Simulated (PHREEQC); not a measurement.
PHREEQC input (ion-association model, phreeqc.dat):

```
SOLUTION 1
  temp 25
  pressure 300
  units mol/kgw
  pH 7 charge
  B 0.004
  F 0.016
  Cu(2) 0.002
  S(6) 0.079
  Na 0.158
END
```

Output:

```
Initial solution 1.

-----------------------------Solution composition------------------------------

	Elements           Molality       Moles

	B                 4.000e-03   4.000e-03
	Cu(2)             2.000e-03   2.000e-03
	F                 1.600e-02   1.600e-02
	Na                1.580e-01   1.580e-01
	S(6)              7.900e-02   7.900e-02

----------------------------Description of solution----------------------------

                                       pH  =   3.135      Charge balance
                                       pe  =   4.000
    Specific Conductance (µS/cm,  25°C)  = 12792
                        Density (g/cm³)  =   1.02087
                               Volume (L)  =   0.99109
                        Activity of water  =   0.996
                 Ionic strength (mol/kgw)  =   2.122e-01
                       Mass of water (kg)  =   1.000e+00
                 Total alkalinity (eq/kg)  =  -1.200e-02
                       Temperature (°C)  =  25.00
                           Pressure (atm)  = 300.00
                  Electrical balance (eq)  =   7.838e-14
 Percent error, 100*(Cat-|An|)/(Cat+|An|)  =   0.00
                               Iterations  =  13
                                  Total H  = 1.110208e+02
                                  Total O  = 5.582642e+01

----------------------------Distribution of species----------------------------

                                               Log       Log       Log    mole V
   Species          Molality    Activity  Molality  Activity     Gamma  cm³/mol

   H+              9.193e-04   7.335e-04    -3.037    -3.135    -0.098      0.00
   OH-             2.497e-11   1.762e-11   -10.603   -10.754    -0.151     -2.48
   H2O             5.551e+01   9.960e-01     1.744    -0.002     0.000     17.83
B             4.000e-03
   BF4-            2.223e-03   1.661e-03    -2.653    -2.780    -0.127     (0)
   H3BO3           1.064e-03   1.117e-03    -2.973    -2.952     0.021     38.46
   BF3OH-          4.185e-04   3.127e-04    -3.378    -3.505    -0.127     (0)
   BF2(OH)2-       2.928e-04   2.188e-04    -3.533    -3.660    -0.127     (0)
   BF(OH)3-        2.096e-06   1.566e-06    -5.679    -5.805    -0.127     (0)
   H2BO3-          1.877e-09   1.402e-09    -8.727    -8.853    -0.127     (0)
Cu(2)         2.000e-03
   Cu+2            1.044e-03   3.411e-04    -2.981    -3.467    -0.486    -23.20
   CuSO4           9.427e-04   9.899e-04    -3.026    -3.004     0.021     13.09
   CuF+            1.377e-05   1.029e-05    -4.861    -4.988    -0.127     (0)
   CuOH+           6.047e-09   4.338e-09    -8.218    -8.363    -0.144     (0)
   Cu2(OH)2+2      2.641e-11   8.233e-12   -10.578   -11.084    -0.506     (0)
   Cu(OH)2         1.457e-11   1.530e-11   -10.836   -10.815     0.021     (0)
   Cu(OH)3-        2.084e-21   1.557e-21   -20.681   -20.808    -0.127     (0)
   Cu(OH)4-2       1.683e-30   5.246e-31   -29.774   -30.280    -0.506     (0)
F             1.600e-02
   F-              3.126e-03   2.206e-03    -2.505    -2.656    -0.151     -0.17
   BF4-            2.223e-03   1.661e-03    -2.653    -2.780    -0.127     (0)
   HF              1.966e-03   2.064e-03    -2.706    -2.685     0.021     13.05
   BF3OH-          4.185e-04   3.127e-04    -3.378    -3.505    -0.127     (0)
   BF2(OH)2-       2.928e-04   2.188e-04    -3.533    -3.660    -0.127     (0)
   NaF             1.182e-04   1.241e-04    -3.927    -3.906     0.021      8.09
   HF2-            2.078e-05   1.553e-05    -4.682    -4.809    -0.127     22.54
   CuF+            1.377e-05   1.029e-05    -4.861    -4.988    -0.127     (0)
   BF(OH)3-        2.096e-06   1.566e-06    -5.679    -5.805    -0.127     (0)
H(0)          5.122e-18
   H2              2.561e-18   2.689e-18   -17.592   -17.570     0.021     28.48
Na            1.580e-01
   Na+             1.446e-01   1.082e-01    -0.840    -0.966    -0.126     -0.04
   NaSO4-          1.326e-02   9.891e-03    -1.877    -2.005    -0.127     15.88
   NaF             1.182e-04   1.241e-04    -3.927    -3.906     0.021      8.09
   NaOH            1.761e-22   1.849e-22   -21.754   -21.733     0.021     (0)
O(0)          0.000e+00
   O2              0.000e+00   0.000e+00   -57.536   -57.515     0.021     29.99
S(6)          7.900e-02
   SO4-2           6.350e-02   1.848e-02    -1.197    -1.733    -0.536     14.80
   NaSO4-          1.326e-02   9.891e-03    -1.877    -2.005    -0.127     15.88
   HSO4-           1.296e-03   9.682e-04    -2.887    -3.014    -0.127     40.04
   CuSO4           9.427e-04   9.899e-04    -3.026    -3.004     0.021     13.09

------------------------------Saturation indices-------------------------------

  Phase               SI** log IAP   log K(298 K, 300 atm)

  H2(g)           -14.32    -17.57   -3.25  H2
  H2O(g)           -1.41     -0.00    1.41  H2O
  O2(g)           -54.46    -57.51   -3.05  O2

**For a gas, SI = log10(fugacity). Fugacity = pressure * phi / 1 atm.
  For ideal gases, phi = 1.
```

No solid was allowed to form. Under pressure, the constants of complexes without a molar volume in the database are unreliable. Real BF4- forms and hydrolyses slowly; the run takes it at equilibrium. Rows of some solids may be left out of the saturation table. The pe isn't typed and stays at its default of 4, so the indices of metals, sulfur and redox gases mean little. Solids without a molar volume get a wrong pressure term in the table.
